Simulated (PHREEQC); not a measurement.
Part of a PHREEQC output (Pitzer model, pitzer.dat) (species under 1e-09 mol/kgw left out):

```
Initial solution 1.

-----------------------------Solution composition------------------------------

	Elements           Molality       Moles

	Br                9.900e-01   9.900e-01
	C(4)              2.639e-02   2.639e-02  Equilibrium with CO2(g)
	K                 1.022e+00   1.022e+00
	Mg                3.000e-01   3.000e-01
	S(6)              3.160e-01   3.160e-01

----------------------------Description of solution----------------------------

                                       pH  =   4.012      Charge balance
                                       pe  =   4.000
    Specific Conductance (µS/cm,  25°C)  = 98361
                        Density (g/cm³)  =   1.11221
                               Volume (L)  =   1.04106
                        Activity of water  =   0.960
                 Ionic strength (mol/kgw)  =   2.238e+00
                       Mass of water (kg)  =   1.000e+00
                 Total alkalinity (eq/kg)  =   1.067e-16
                       Total CO2 (mol/kg)  =   2.639e-02
                       Temperature (°C)  =  25.00
                  Electrical balance (eq)  =  -1.904e-12
 Percent error, 100*(Cat-|An|)/(Cat+|An|)  =  -0.00
                               Iterations  =  19
                         Gamma iterations  =   4
                      Osmotic coefficient  =   0.85529
                         Density of water  =   0.99704
                                  Total H  = 1.110131e+02
                                  Total O  = 5.682332e+01

----------------------------Distribution of species----------------------------

                                                    MacInnes  MacInnes
                                MacInnes       Log       Log       Log    mole V
   Species          Molality    Activity  Molality  Activity     Gamma  cm³/mol

   H+              1.167e-04   9.726e-05    -3.933    -4.012    -0.079      0.00
   H2O             5.551e+01   9.599e-01     1.744    -0.018     0.000     18.07
Br            9.900e-01
   Br-             9.900e-01   6.042e-01    -0.004    -0.219    -0.214     25.76
C(4)          2.639e-02
   CO2             2.607e-02   3.384e-02    -1.584    -1.471     0.113     34.43
   HCO3-           3.203e-04   1.521e-04    -3.494    -3.818    -0.323     29.83
   MgCO3           3.744e-09   3.744e-09    -8.427    -8.427     0.000    -17.09
   CO3-2           2.113e-09   7.162e-11    -8.675   -10.145    -1.470      3.04
K             1.022e+00
   K+              1.022e+00   5.823e-01     0.009    -0.235    -0.244     10.45
Mg            3.000e-01
   Mg+2            3.000e-01   6.168e-02    -0.523    -1.210    -0.687    -19.49
   MgCO3           3.744e-09   3.744e-09    -8.427    -8.427     0.000    -17.09
   MgOH+           2.227e-09   9.450e-10    -8.652    -9.025    -0.372     (0)
S(6)          3.160e-01
   SO4-2           3.158e-01   1.171e-02    -0.501    -1.932    -1.431     21.69
   HSO4-           2.036e-04   1.085e-04    -3.691    -3.965    -0.273     41.47

------------------------------Saturation indices-------------------------------

  Phase               SI** log IAP   log K(298 K,   1 atm)

  Arcanite         -0.52     -2.40   -1.88  K2SO4
  Brucite         -10.33    -21.21  -10.88  Mg(OH)2
  CO2(g)           -0.00     -1.47   -1.47  CO2	 Pressure   1.0 atm, phi 0.994
  Epsomite         -1.42     -3.27   -1.85  MgSO4:7H2O
  H2O(g)           -1.52     -0.02    1.50  H2O
  Hexahydrite      -1.68     -3.25   -1.57  MgSO4:6H2O
  Kalicinite       -4.45    -14.39   -9.94  KHCO3
  Kieserite        -2.89     -3.16   -0.27  MgSO4:H2O
  Leonhardite      -2.33     -3.21   -0.89  MgSO4:4H2O
  Leonite          -1.63     -5.61   -3.98  K2Mg(SO4)2:4H2O
  Magnesite        -3.52    -11.35   -7.83  MgCO3
  Misenite        -28.67    -39.47  -10.81  K8H6(SO4)7
  Pentahydrite     -1.95     -3.23   -1.28  MgSO4:5H2O
  Schoenite        -1.32     -5.65   -4.33  K2Mg(SO4)2:6H2O

**For a gas, SI = log10(fugacity). Fugacity = pressure * phi / 1 atm.
  For ideal gases, phi = 1.
```

What share of the C does its main species hold, and what mean charge does dissolved C carry?

CO2 holds 99 % of the C; over all its species the charge per C is -0.01.

Precipitation was switched off in this run. In brines, pH and single-ion activities rest on the MacInnes convention. Rows of some solids may be left out of the saturation table. The pe isn't typed and stays at its default of 4, so the indices of metals, sulfur and redox gases mean little.
